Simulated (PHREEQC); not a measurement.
Nickel, zinc or cadmium bath: speciation

Make-up at 25 °C: 160 mmol/kgw CdSO4, 80 mmol/kgw NaCl and 0.61 mmol/kgw FeSO4. Closed to the air; pH follows from the charge balance.

Model: ion-association model, phreeqc.dat, run in PHREEQC.

Q: Give the saturation index SI = log(IAP/K) of Cd(OH)2 (Cd(OH)2), Melanterite (FeSO4:7H2O), Halite (NaCl), before anything precipitates. Which could form?

A: Cd(OH)2 -4.19; Melanterite -3.66; Halite -4.46. All of them are undersaturated. (pH 5.68.)

A positive SI says that a solid can form, not how fast.
